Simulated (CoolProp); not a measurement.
The fluid at 293.15 K and 7.31 MPa flows at 0.39 m/s in a round tube of 10 mm bore and 0.25 µm roughness, fully developed (64/Re and Nu = 3.66 if laminar; Colebrook and Gnielinski if turbulent). The same conditions are run with several fluids, on thermodynamics alone (safety and materials aside).

Computed with CoolProp (reference Helmholtz-energy equation of state of each fluid (R1234yf: Lemmon 2022; R124: de Vries 1995; R236FA: Pan 2012; R410A: Lemmon 2003)). Blends and air are pseudo-pure fits.

```json
[
 {"fluid": "R1234yf", "Reynolds number": "24900", "Darcy friction factor": "0.0246", "pressure drop (Pa/m)": "215", "heat-transfer coefficient (W/(m² K))": "921", "mass flow (kg/h)": "127"},
 {"fluid": "R124", "Reynolds number": "18300", "Darcy friction factor": "0.0265", "pressure drop (Pa/m)": "283", "heat-transfer coefficient (W/(m² K))": "847", "mass flow (kg/h)": "155"},
 {"fluid": "R236FA", "Reynolds number": "15900", "Darcy friction factor": "0.0274", "pressure drop (Pa/m)": "294", "heat-transfer coefficient (W/(m² K))": "843", "mass flow (kg/h)": "155"},
 {"fluid": "R410A", "Reynolds number": "30500", "Darcy friction factor": "0.0235", "pressure drop (Pa/m)": "201", "heat-transfer coefficient (W/(m² K))": "1280", "mass flow (kg/h)": "124"}
]
```

Transport values come from each fluid's own correlations; those of R1234yf, R124, R236FA are estimates that may be off by 10 % or more.
